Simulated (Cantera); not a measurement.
Input: 1 mol Si, a varied amount of CO2, 320 mol H2, equilibrated at 22.0 mbar.

Equilibrium computed with Cantera from the NASA thermochemical tables; the gas is ideal and each condensed phase is pure. Candidate condensed phases: C, C6H6, C7H8, C8H18, H2O, Si, SiC, SiO2; 123 gas species. Mutual solubility and eutectic melting of coexisting phases are not modelled. The tables hold silica as quartz up to 1696 K and as liquid above; real silica turns to tridymite and cristobalite and melts near 1996 K. Rates play no part.

Q: What condenses at these points (T in K, n(CO2) in mol): (1323, 1.9); (1523, 1.9); (1123, 0.36); (1323, 0.16); (1523, 0.07); (2023, 1.9); (1423, 0.83); (1223, 1.9)?

A: 
```tsv
T (K)	n(CO2) in mol	condensed phases	Si condensed (%)
1323	1.9	SiC + SiO2	97.9
1523	1.9	SiO2	81.6
1123	0.36	Si + SiC + SiO2	99.9
1323	0.16	Si + SiC + SiO2	80.7
1523	0.07	Si + SiC	86.3
2023	1.9	gas only	0.0
1423	0.83	SiC + SiO2	35.3
1223	1.9	C + SiO2	99.9
```
